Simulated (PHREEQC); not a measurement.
Part of a PHREEQC output (ion-association model, phreeqc.dat) (species under 1e-09 mol/kgw left out):

```
Initial solution 1.

-----------------------------Solution composition------------------------------

	Elements           Molality       Moles

	C(4)              3.297e-04   3.297e-04  Equilibrium with CO2(g)
	Cl                1.200e-01   1.200e-01
	Fe(3)             7.600e-03   7.600e-03
	Li                3.600e-05   3.600e-05
	S(6)              1.140e-02   1.140e-02

----------------------------Description of solution----------------------------

                                       pH  =   1.039      Charge balance
                                       pe  =   4.000
    Specific Conductance (µS/cm,  25°C)  = 39735
                        Density (g/cm³)  =   1.00049
                               Volume (L)  =   1.00542
                        Activity of water  =   0.996
                 Ionic strength (mol/kgw)  =   1.371e-01
                       Mass of water (kg)  =   1.000e+00
                 Total alkalinity (eq/kg)  =  -1.352e-01
                       Total CO2 (mol/kg)  =   3.297e-04
                       Temperature (°C)  =  25.00
                  Electrical balance (eq)  =   1.440e-16
 Percent error, 100*(Cat-|An|)/(Cat+|An|)  =   0.00
                               Iterations  =  23
                                  Total H  = 1.111325e+02
                                  Total O  = 5.555253e+01

----------------------------Distribution of species----------------------------

                                               Log       Log       Log    mole V
   Species          Molality    Activity  Molality  Activity     Gamma  cm³/mol

   H+              1.125e-01   9.140e-02    -0.949    -1.039    -0.090      0.00
   H2O             5.551e+01   9.958e-01     1.744    -0.002     0.000     18.07
C(4)          3.297e-04
   CO2             3.297e-04   3.403e-04    -3.482    -3.468     0.014     34.43
   HCO3-           2.144e-09   1.649e-09    -8.669    -8.783    -0.114     25.32
   (CO2)2          2.059e-09   2.125e-09    -8.686    -8.673     0.014     68.87
Cl            1.200e-01
   Cl-             1.172e-01   8.715e-02    -0.931    -1.060    -0.129     18.39
   FeCl+2          2.097e-03   7.108e-04    -2.678    -3.148    -0.470     (0)
   FeCl2+          3.626e-04   2.767e-04    -3.441    -3.558    -0.117     (0)
   FeCl3           2.337e-06   2.412e-06    -5.631    -5.618     0.014     (0)
Fe(3)         7.600e-03
   FeSO4+          2.136e-03   1.630e-03    -2.670    -2.788    -0.117     (0)
   FeCl+2          2.097e-03   7.108e-04    -2.678    -3.148    -0.470     (0)
   Fe+3            1.750e-03   2.701e-04    -2.757    -3.569    -0.811     (0)
   FeHSO4+2        1.170e-03   3.988e-04    -2.932    -3.399    -0.467     (0)
   FeCl2+          3.626e-04   2.767e-04    -3.441    -3.558    -0.117     (0)
   FeOH+2          5.604e-05   1.900e-05    -4.252    -4.721    -0.470     (0)
   Fe(SO4)2-       2.567e-05   1.962e-05    -4.591    -4.707    -0.117     (0)
   FeCl3           2.337e-06   2.412e-06    -5.631    -5.618     0.014     (0)
   Fe2(OH)2+4      7.195e-07   9.715e-09    -6.143    -8.013    -1.870     (0)
   Fe(OH)2+        8.912e-08   6.854e-08    -7.050    -7.164    -0.114     (0)
Li            3.600e-05
   Li+             3.591e-05   2.793e-05    -4.445    -4.554    -0.109     -1.10
   LiSO4-          8.792e-08   6.709e-08    -7.056    -7.173    -0.117     (0)
S(6)          1.140e-02
   HSO4-           6.399e-03   4.890e-03    -2.194    -2.311    -0.117     40.58
   FeSO4+          2.136e-03   1.630e-03    -2.670    -2.788    -0.117     (0)
   SO4-2           1.644e-03   5.503e-04    -2.784    -3.259    -0.475     15.79
   FeHSO4+2        1.170e-03   3.988e-04    -2.932    -3.399    -0.467     (0)
   Fe(SO4)2-       2.567e-05   1.962e-05    -4.591    -4.707    -0.117     (0)
   LiSO4-          8.792e-08   6.709e-08    -7.056    -7.173    -0.117     (0)

------------------------------Saturation indices-------------------------------

  Phase               SI** log IAP   log K(298 K,   1 atm)

  CO2(g)           -2.00     -3.47   -1.47  CO2	 Pressure   0.0 atm, phi 1.000
  Fe(OH)3(a)       -5.35     -0.46    4.89  Fe(OH)3
  Goethite          0.55     -0.45   -1.00  FeOOH
  H2(g)           -10.13    -13.23   -3.10  H2
  H2O(g)           -1.50     -0.00    1.50  H2O
  Hematite          3.10     -0.91   -4.01  Fe2O3
  O2(g)           -63.04    -65.93   -2.89  O2

**For a gas, SI = log10(fugacity). Fugacity = pressure * phi / 1 atm.
  For ideal gases, phi = 1.
```

### Question
What share of the Fe does its main species hold, and what mean charge does dissolved Fe carry?

### Answer
FeSO4+ holds 28 % of the Fe; over all its species the charge per Fe is 1.89.

Precipitation was switched off in this run. Saturation is exceeded, for instance for Hematite (slow to form), Goethite (slow to form); the values hold only as long as no solid forms. Rows of some solids may be left out of the saturation table. The pe isn't typed and stays at its default of 4, so the indices of metals, sulfur and redox gases mean little. The printed conductance leaves out ions that have no diffusion coefficient in the database.
